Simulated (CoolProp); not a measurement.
A single-stage vapour-compression cycle with the fluid: evaporating at 322.15 K (dew point), condensing at 390.15 K (bubble point), superheat 0 K, subcooling 2 K, compressor efficiency 0.7, no pressure losses. The same conditions are run with several fluids, on thermodynamics alone (safety and materials aside).

The numbers come from the reference Helmholtz-energy equation of state of each fluid (R123: Younglove 1994; R141b: Lemmon 2006; R21: Platzer 1990; isopentane: Lemmon 2006; cis-2-butene: Lemmon 2005; isobutane: Bücker 2006) in CoolProp. The equations of Platzer and Polt are older, rougher fits.

| fluid | cooling COP | pressure ratio | discharge temperature (K) | refrigerating effect (kJ/kg) | volumetric capacity (kJ/m³) |
|---|---|---|---|---|---|
| R123 | 2.24 | 5.48 | 392.1 | 87.7 | 1110 |
| R141b | 2.43 | 5.48 | 399.2 | 131 | 1080 |
| R21 | 2.47 | 4.83 | 426.5 | 140 | 2270 |
| isopentane | 2.01 | 5.13 | 390.2 | 153 | 884 |
| cis-2-butene | 2.13 | 4.52 | 398.5 | 193 | 1970 |
| isobutane | 1.47 | 4.03 | 391.0 | 103 | 1770 |

The compression ends wet for: isopentane.
